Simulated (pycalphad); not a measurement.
Source of the numbers: pycalphad with the COST 507 light-alloy database (1999); pressure 1 atm. No gas phase is included, though pure Al would boil below 3050 K. The database dates from 1999; later assessments differ in places, in temperatures and in the compounds included.

Molar enthalpy of Al-7.3Si-16.73C (at.%) in equilibrium (SER reference):

| T (K) | H (kJ/mol) | phases |
|---|---|---|
| 3050 | 116.89 | LIQUID |
| 2900 | 112.31 | LIQUID |
| 2750 | 107.73 | LIQUID |
| 2600 | 103.16 | LIQUID |
| 2450 | 98.59 | LIQUID |
| 2400 | 97.07 | LIQUID |
| 2300 | 73.72 | LIQUID + AL4C3 |
| 2150 | 55.82 | LIQUID + AL4C3 |
| 2000 | 46.42 | LIQUID + AL4C3 |
| 1850 | 40.22 | LIQUID + AL4C3 |
| 1700 | 35.25 | LIQUID + AL4C3 |
| 1550 | 30.10 | LIQUID + AL8SIC7 + AL4C3 |
| 1400 | 25.12 | LIQUID + AL8SIC7 |
| 1250 | 20.68 | LIQUID + AL8SIC7 |
| 1100 | 16.28 | LIQUID + AL8SIC7 |
| 950 | 11.93 | LIQUID + AL8SIC7 |
| 850 | 1.72 | FCC_A1 + AL4SIC4 + DIAMOND_A4 |
| 800 | 0.17 | FCC_A1 + AL4SIC4 + DIAMOND_A4 |
| 650 | -4.45 | FCC_A1 + AL8SIC7 + DIAMOND_A4 |
| 500 | -8.32 | FCC_A1 + AL8SIC7 + DIAMOND_A4 |

Cooling from 2400 K to 850 K, across the freezing range, releases 95.4 kJ/mol, or 3880 J/g. The slope is 30 J/(mol K) in the liquid and 31 J/(mol K) just below the solidus, where it includes any heat of precipitation. Liquidus 2392 K, solidus 850 K. Changes were sought between steps of 50 K, so a narrower field can be missed.

Database names, with the compositions (at.%) that they take in these runs: AL4C3: Al 56 C 43 Si 0; AL8SIC7: Al 50 C 44 Si 6; AL4SIC4: Al 44 C 44 Si 11. FCC_A1 is fcc; DIAMOND_A4 is diamond (Si).
